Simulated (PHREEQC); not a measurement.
3.1 g of hydrous ferric oxide (600 m²/g; 0.2 weak and 0.005 strong sites per Fe, Dzombak-Morel constants, diffuse double layer) in 1 kg of water with 0.005 mol/kgw of an inert sodium salt and 0.00017 mol/kgw NaAsO2 and 0.00016 mol/kgw ZnCl2, at 25 °C; the pH is set by adding NaOH or the inert anion's acid. No oxygen is let in. The system is closed to CO2. No solid was allowed to form.

The series has 17 steps of pH, from 4 to 12.

Computed with PHREEQC (ion-association model, wateq4f.dat).

Near which pH is half of the As sorbed, and on which side is more sorbed?

Near pH 11.9, with more sorbed at lower pH.

Near which pH is half of the Zn sorbed, and on which side is more sorbed?

Near pH 5.5, with more sorbed at higher pH.
